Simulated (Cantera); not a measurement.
An adiabatic, constant-volume homogeneous reactor starts with C2H4 : O2 : N2 = 1 : 2.5 : 9.4 (molar parts), equivalence ratio 1.2, at 1750 K and 1000000 Pa. Integrator tolerance rtol = 1e-08.

Detailed kinetics in Cantera: GRI-Mech 3.0 (53 species, 325 reactions). GRI-Mech 3.0 was tuned for natural gas; its chemistry of ethylene as a main component is partial and can be far from experiment. Above 3000 K some thermodynamic fits are extrapolated.

**Question.** What does this change do: N2 9.4 to 22 parts?

**Answer.** 
```json
[
 {"quantity": "time of steepest temperature rise", "before": "1.62 µs", "after": "2.74 µs"},
 {"quantity": "temperature at 0.500 s", "before": "3358 K", "after": "2907 K"},
 {"quantity": "equilibrium temperature", "before": "3358 K", "after": "2907 K"},
 {"quantity": "x(C2H4) at 0.500 s", "before": "<1e-12 (gas-phase equilibrium <1e-12)", "after": "<1e-12 (gas-phase equilibrium <1e-12)"},
 {"quantity": "x(O2) at 0.500 s", "before": "0.0119 (gas-phase equilibrium 0.0119)", "after": "0.00252 (gas-phase equilibrium 0.00252)"},
 {"quantity": "x(C2H2) at 0.500 s", "before": "<1e-12 (gas-phase equilibrium <1e-12)", "after": "<1e-12 (gas-phase equilibrium <1e-12)"},
 {"quantity": "x(OH) at 0.500 s", "before": "0.0238 (gas-phase equilibrium 0.0238)", "after": "0.00555 (gas-phase equilibrium 0.00555)"},
 {"quantity": "x(CH2CO) at 0.500 s", "before": "<1e-12 (gas-phase equilibrium <1e-12)", "after": "<1e-12 (gas-phase equilibrium <1e-12)"},
 {"quantity": "x(CH2O) at 0.500 s", "before": "2.16e-8 (gas-phase equilibrium 2.16e-8)", "after": "2.74e-9 (gas-phase equilibrium 2.74e-9)"},
 {"quantity": "x(HCN) at 0.500 s", "before": "1.46e-7 (gas-phase equilibrium 1.46e-7)", "after": "2.04e-8 (gas-phase equilibrium 2.04e-8)"}
]
```

**Question.** What does this change do: initial temperature 1750 to 1150 K?

**Answer.** 
```csv
quantity,before,after
time of steepest temperature rise,1.62 µs,3.29 ms
temperature at 0.500 s,3358 K,3167 K
equilibrium temperature,3358 K,3167 K
x(C2H4) at 0.500 s,<1e-12 (gas-phase equilibrium <1e-12),<1e-12 (gas-phase equilibrium <1e-12)
x(O2) at 0.500 s,0.0119 (gas-phase equilibrium 0.0119),0.00677 (gas-phase equilibrium 0.00677)
x(C2H2) at 0.500 s,<1e-12 (gas-phase equilibrium <1e-12),<1e-12 (gas-phase equilibrium <1e-12)
x(OH) at 0.500 s,0.0238 (gas-phase equilibrium 0.0238),0.0146 (gas-phase equilibrium 0.0146)
x(CH2CO) at 0.500 s,<1e-12 (gas-phase equilibrium <1e-12),<1e-12 (gas-phase equilibrium <1e-12)
x(CH2O) at 0.500 s,2.16e-8 (gas-phase equilibrium 2.16e-8),1.97e-8 (gas-phase equilibrium 1.97e-8)
x(HCN) at 0.500 s,1.46e-7 (gas-phase equilibrium 1.46e-7),1.01e-7 (gas-phase equilibrium 1.01e-7)
```
